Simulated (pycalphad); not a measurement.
Computed with pycalphad from the COST 507 light-alloy database (1999), at 1 atm. The data set is of 1999 and partly superseded. Not assessed as a whole: an extrapolation from subsystems, which can miss ternary compounds. Amounts are mole fractions of atoms.

**Question.** Give the equilibrium state of Al-0.2886Si-6.207Zr (wt.%) at 977 °C.

**Answer.** 
```
T = 1250.00 K, P = 101325 Pa, N = 1 mol of atoms
G = -64633 J/mol, H = 35564 J/mol, S = 80.16 J/(mol K)  (SER reference)
chemical potentials (J/mol): Al -62092, Si -103143, Zr -188272
phase             fraction      x(Al)      x(Si)      x(Zr)
LIQUID              0.9454     0.9910     0.0031     0.0059
AL3ZR               0.0546     0.7500       none     0.2500
```

**Question.** Give the equilibrium state of Al-0.2886Si-6.207Zr (wt.%) at 602 °C.

**Answer.** 
```
T = 875.00 K, P = 101325 Pa, N = 1 mol of atoms
G = -37273 J/mol, H = 13131 J/mol, S = 57.60 J/(mol K)  (SER reference)
chemical potentials (J/mol): Al -34416, Si -45461, Zr -181576
phase             fraction      x(Al)      x(Si)      x(Zr)
FCC_A1              0.9289     0.9985     0.0010   0.000492
AL3ZR               0.0672     0.7500       none     0.2500
SIZR                0.0039       none     0.5000     0.5000
```

Database names, with the compositions (at.%) that they take in these runs: AL3ZR: Al 75 Zr 25; SIZR: Si 50 Zr 50. FCC_A1 is fcc. An entry "none" or "no" means that the model of the phase leaves that element out.
